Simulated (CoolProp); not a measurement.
The fluid at 293.15 K and 0.369 MPa flows at 4.9 m/s in a round tube of 100 mm bore and 45 µm roughness, fully developed (64/Re and Nu = 3.66 if laminar; Colebrook and Gnielinski if turbulent). The same conditions are run with several fluids, on thermodynamics alone (safety and materials aside).

Computed with CoolProp (reference Helmholtz-energy equation of state of each fluid (R404A: Lemmon 2003; CHF3 (R23): Penoncello 2003; R407C: Lemmon 2003; R143a: Lemmon and Jacobsen 2000; normal hydrogen: Leachman 2009)). Blends and air are pseudo-pure fits.

**Question.** Rank R404A, CHF3 (R23), R407C, R143a, normal hydrogen by Reynolds number, highest first.

**Answer.** R404A (642000), R143a (609000), R407C (567000), CHF3 (R23) (365000), normal hydrogen (17000)

```tsv
fluid	Darcy friction factor	pressure drop (Pa/m)	heat-transfer coefficient (W/(m² K))	mass flow (kg/h)
R404A	0.0171	32.6	164	2200
CHF3 (R23)	0.0177	23.2	96.7	1510
R407C	0.0172	28.9	142	1930
R143a	0.0172	28.2	159	1890
normal hydrogen	0.0278	1.02	83.9	42.2
```

Transport values come from each fluid's own correlations; those of R143a are estimates that may be off by 10 % or more.
